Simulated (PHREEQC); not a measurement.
MgCl2 is added in steps, without added water, to 1 kg of water holding 1.5 mmol/kgw CuSO4 and 5.6 mmol/kgw NiCl2, at 20 °C. O2 is buffered at 0.21 atm. No CO2 enters from the air. The run lets Brucite, Tenorite, Brochantite, Antlerite, Atacamite, Ni(OH)2, Ni4(OH)6SO4, Epsomite, Chalcanthite, Morenosite precipitate or redissolve, and no other solid.

Base run: PHREEQC, ion-association model, wateq4f.dat. Each further column changes one thing. The table gives pH.

```
MgCl2 added (mol)  base  NiCl2 left out  diluted 100-fold with water  no solid may form
-----------------  ----  --------------  ---------------------------  -----------------
0                  5.15            5.07                         6.05               5.31
0.00165            5.17            5.10                         6.09               5.31
0.003025           5.18            5.12                         6.11               5.32
0.004675           5.20            5.14                         6.12               5.32
0.006325           5.19            5.16                         6.13               5.32
0.007975           5.18            5.18                         6.14               5.33
0.00935            5.17            5.19                         6.15               5.33
0.011              5.17            5.20                         6.15               5.34
```

 In at least one series the solution becomes supersaturated in solids that the run did not let form, among them Brochantite, Antlerite, Atacamite. Solids allowed in the column 'NiCl2 left out': Brucite, Tenorite, Brochantite, Antlerite, Atacamite, Epsomite, Chalcanthite.
